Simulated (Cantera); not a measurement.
Input: 1 mol CH3SiH3, 0.12 mol C2H2, a varied amount of H2, held at 1.10 mbar.

These are equilibrium values from Cantera (NASA tables, ideal gas, pure condensed phases), not measurements of a reactor. Candidate condensed phases: C, C6H6, C7H8, C8H18, Si, SiC; 87 gas species. The feed counts by its element totals alone. Kinetics and transport are ignored.

Stable condensed phases, one row left out:

```
T in °C \ n(H2) in mol
         3.2 3.9 4.8 5.9 7.3 8.9  11  13  16  20  25
   2152    A   A   A   A   A   A   A   A   A   A   A
   2102    A   A   A   A   A   A   A   A   A   A   A
   2052    A   A   A   A   A   A   A   A   A   A   A
   2002    B   A   A   A   A   A   A   A   A   A   A
   1952    B   B   B   B   B   B   A   A   A   A   A
   1852    B   B   B   B   B   B   B   B   B   B   B
   1802    B   B   B   B   B   B   B   B   B   B   B
   1752    B   B   B   B   B   B   B   B   B   B   B
   1702    B   B   B   B   B   B   B   B   B   B   B
```

A: C; B: C + SiC.

Question: Give the row for 1902 °C.

Answer: 3.2: C + SiC; 3.9: C + SiC; 4.8: C + SiC; 5.9: C + SiC; 7.3: C + SiC; 8.9: C + SiC; 11: C + SiC; 13: C + SiC; 16: C + SiC; 20: C + SiC; 25: C + SiC.
